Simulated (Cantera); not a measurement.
What does this Cantera script print?

```python
import numpy as np
import cantera as ct

gas_names = """
    HCL N
""".split()
cond_names = """
    Fe(a) Fe(c) Fe(d) Fe(L) FeCL2(s) FeCL2(L) NH4CL(a) NH4CL(b)
""".split()


# ... load() reads the species with a 1 bar reference pressure and builds the phases ...
species = {s.name: s for s in load("nasa_gas.yaml", gas_names) + load("nasa_condensed.yaml", cond_names)}
# Each term lists the table entries of one substance; the one whose range holds T is used.
reactions = {
    '8 HCl(g) + 3 Fe + 2 N(g) = 3 FeCl2 + 2 NH4Cl':
        [(-8, ['HCL']), (-3, ['Fe(a)', 'Fe(c)', 'Fe(d)', 'Fe(L)']), (-2, ['N']), (3, ['FeCL2(s)', 'FeCL2(L)']), (2, ['NH4CL(a)', 'NH4CL(b)'])],
}


def pick(names, T):
    return next(species[n] for n in names if species[n].thermo.min_temp <= T <= species[n].thermo.max_temp)


results = []
for label, terms in reactions.items():
    print(label)
    print("     T/K   dH/kJ  dS/(J/K)   dG/kJ   log10 K")
    for T in [498, 523, 548, 573, 598, 623, 648, 673, 698, 723, 748]:
        used = [(nu, pick(names, T)) for nu, names in terms]
        dH = sum(nu * s.thermo.h(T) for nu, s in used) / 1e6
        dS = sum(nu * s.thermo.s(T) for nu, s in used) / 1e3
        dG = dH - T * dS / 1e3
        logK = -dG * 1e6 / (ct.gas_constant * T * np.log(10))
        results.append((label, T, dH, dS, dG, logK, [s.name for _, s in used]))
        print(f"{T:8g} {dH:8.1f} {dS:8.1f} {dG:8.1f} {logK:8.2f}")
```

Output:

```
8 HCl(g) + 3 Fe + 2 N(g) = 3 FeCl2 + 2 NH4Cl
     T/K   dH/kJ  dS/(J/K)   dG/kJ   log10 K
     498  -1838.7  -1284.9  -1198.9   125.75
     523  -1837.2  -1281.8  -1166.8   116.53
     548  -1835.5  -1278.7  -1134.8   108.16
     573  -1833.7  -1275.5  -1102.9   100.53
     598  -1831.8  -1272.3  -1071.0    93.55
     623  -1829.8  -1269.0  -1039.2    87.13
     648  -1827.7  -1265.6  -1007.6    81.22
     673  -1825.5  -1262.3   -976.0    75.75
     698  -1823.1  -1258.9   -944.4    70.68
     723  -1820.7  -1255.4   -913.0    65.96
     748  -1818.2  -1252.0   -881.7    61.57
```

Source: NASA polynomial tables (part measured, part estimated), evaluated in Cantera. Condensed species are held in their standard states even where they would react or evaporate.
